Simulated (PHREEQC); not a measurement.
PHREEQC input (ion-association model, phreeqc.dat):

```
SOLUTION 1
  temp 20
  units mol/kgw
  pH 7 charge
  Br 0.0114
  Zn 0.0057
END
```

Output (species under 1e-08 mol/kgw left out):

```
Initial solution 1.

-----------------------------Solution composition------------------------------

	Elements           Molality       Moles

	Br                1.140e-02   1.140e-02
	Zn                5.700e-03   5.700e-03

----------------------------Description of solution----------------------------

                                       pH  =   5.787      Charge balance
                                       pe  =   4.000
    Specific Conductance (µS/cm,  20°C)  = 1154
                        Density (g/cm³)  =   0.99935
                               Volume (L)  =   1.00194
                        Activity of water  =   1.000
                 Ionic strength (mol/kgw)  =   1.708e-02
                       Mass of water (kg)  =   1.000e+00
                 Total alkalinity (eq/kg)  =   1.902e-17
                       Temperature (°C)  =  20.00
                  Electrical balance (eq)  =   4.745e-16
 Percent error, 100*(Cat-|An|)/(Cat+|An|)  =   0.00
                               Iterations  =   6
                                  Total H  = 1.110124e+02
                                  Total O  = 5.550622e+01

----------------------------Distribution of species----------------------------

                                               Log       Log       Log    mole V
   Species          Molality    Activity  Molality  Activity     Gamma  cm³/mol

   H+              1.824e-06   1.634e-06    -5.739    -5.787    -0.048      0.00
   H2O             5.551e+01   9.997e-01     1.744    -0.000     0.000     18.05
Br            1.140e-02
   Br-             1.139e-02   9.953e-03    -1.943    -2.002    -0.059     24.39
   ZnBr+           1.026e-05   9.019e-06    -4.989    -5.045    -0.056     (0)
   ZnBr2           3.559e-08   3.573e-08    -7.449    -7.447     0.002     (0)
Zn            5.700e-03
   Zn+2            5.688e-03   3.445e-03    -2.245    -2.463    -0.218    -24.73
   ZnBr+           1.026e-05   9.019e-06    -4.989    -5.045    -0.056     (0)
   ZnOH+           1.787e-06   1.571e-06    -5.748    -5.804    -0.056     (0)
   ZnBr2           3.559e-08   3.573e-08    -7.449    -7.447     0.002     (0)
   Zn(OH)2         1.617e-08   1.623e-08    -7.791    -7.790     0.002     (0)

------------------------------Saturation indices-------------------------------

  Phase               SI** log IAP   log K(293 K,   1 atm)

  H2(g)           -19.61    -22.70   -3.09  H2
  H2O(g)           -1.63     -0.00    1.63  H2O
  O2(g)           -45.76    -48.62   -2.85  O2
  Zn(OH)2(e)       -2.39      9.11   11.50  Zn(OH)2

**For a gas, SI = log10(fugacity). Fugacity = pressure * phi / 1 atm.
  For ideal gases, phi = 1.
```

This is a speciation only: nothing precipitates in the calculation. Rows of some solids may be left out of the saturation table. The pe isn't typed and stays at its default of 4, so the indices of metals, sulfur and redox gases mean little.
